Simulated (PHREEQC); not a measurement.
Solution (20 °C): 0.0021 mol/kgw H3AsO4. It is in equilibrium with CO2 at log p = -3.5 (atm). Otherwise closed; pH follows from the charge balance.

The numbers come from PHREEQC with the ion-association model, wateq4f.dat.

```json
[
 {"quantity": "pH", "before": "2.81", "after": "2.09"},
 {"quantity": "ionic strength (mol/kgw)", "before": "0.00163", "after": "0.00879"},
 {"quantity": "H2AsO4- (mol/kgw)", "before": "0.00163", "after": "0.00879"},
 {"quantity": "H3AsO4 (mol/kgw)", "before": "0.000465", "after": "0.0122"},
 {"quantity": "HAsO4-2 (mol/kgw)", "before": "8.07e-8", "after": "9.85e-8"},
 {"quantity": "HCO3- (mol/kgw)", "before": "3.43e-9", "after": "7.00e-10"}
]
```

### Question
Which change was made?
A. diluted 100-fold with water
B. H3AsO4 replaced by Na2HAsO4 at the same molality
C. H3AsO4 from 0.0021 to 0.021 mol/kgw
D. H3AsO4 from 0.0021 to 0.00231 mol/kgw

### Answer
C, H3AsO4 from 0.0021 to 0.021 mol/kgw

This is a speciation only: nothing precipitates in the calculation.
